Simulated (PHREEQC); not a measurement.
PHREEQC input (ion-association model, wateq4f.dat):

```
SOLUTION 1
  temp 25
  units mol/kgw
  pH 7 charge
  S(6) 0.03885
  Ni 0.00185
END
```

Output (species under 1e-08 mol/kgw left out):

```
Initial solution 1.

-----------------------------Solution composition------------------------------

	Elements           Molality       Moles

	Ni                1.850e-03   1.850e-03
	S(6)              3.885e-02   3.885e-02

----------------------------Description of solution----------------------------

                                       pH  =   1.392      Charge balance
                                       pe  =   4.000
                        Activity of water  =   0.999
                 Ionic strength (mol/kgw)  =   6.430e-02
                       Mass of water (kg)  =   1.000e+00
                 Total alkalinity (eq/kg)  =  -7.400e-02
                       Temperature (°C)  =  25.00
                  Electrical balance (eq)  =   2.581e-14
 Percent error, 100*(Cat-|An|)/(Cat+|An|)  =   0.00
                               Iterations  =   9
                                  Total H  = 1.110864e+02
                                  Total O  = 5.566162e+01

----------------------------Distribution of species----------------------------

                                               Log       Log       Log    mole V
   Species          Molality    Activity  Molality  Activity     Gamma  cm³/mol

   H+              4.806e-02   4.054e-02    -1.318    -1.392    -0.074      0.00
   H2O             5.551e+01   9.985e-01     1.744    -0.001     0.000     18.07
Ni            1.850e-03
   Ni+2            1.293e-03   5.472e-04    -2.889    -3.262    -0.373     (0)
   NiSO4           5.570e-04   5.653e-04    -3.254    -3.248     0.006     (0)
   Ni(SO4)2-2      3.800e-07   1.608e-07    -6.420    -6.794    -0.373     (0)
S(6)          3.885e-02
   HSO4-           2.594e-02   2.088e-02    -1.586    -1.680    -0.094     (0)
   SO4-2           1.236e-02   5.298e-03    -1.908    -2.276    -0.368     (0)
   NiSO4           5.570e-04   5.653e-04    -3.254    -3.248     0.006     (0)
   Ni(SO4)2-2      3.800e-07   1.608e-07    -6.420    -6.794    -0.373     (0)

------------------------------Saturation indices-------------------------------

  Phase               SI** log IAP   log K(298 K,   1 atm)

  Bunsenite       -12.93     -0.48   12.45  NiO
  H2(g)           -10.78    -13.93   -3.15  H2
  H2O(g)           -1.51     -0.00    1.51  H2O
  Morenosite       -3.18     -5.54   -2.36  NiSO4:7H2O
  Ni(OH)2         -11.28     -0.48   10.80  Ni(OH)2
  Ni4(OH)6SO4     -38.97     -6.97   32.00  Ni4(OH)6SO4
  O2(g)           -61.62    -64.51   -2.89  O2
  Retgersite       -3.50     -5.54   -2.04  NiSO4:6H2O

**For a gas, SI = log10(fugacity). Fugacity = pressure * phi / 1 atm.
  For ideal gases, phi = 1.
```

This is a speciation only: nothing precipitates in the calculation. Rows of some solids may be left out of the saturation table. The pe isn't typed and stays at its default of 4, so the indices of metals, sulfur and redox gases mean little.
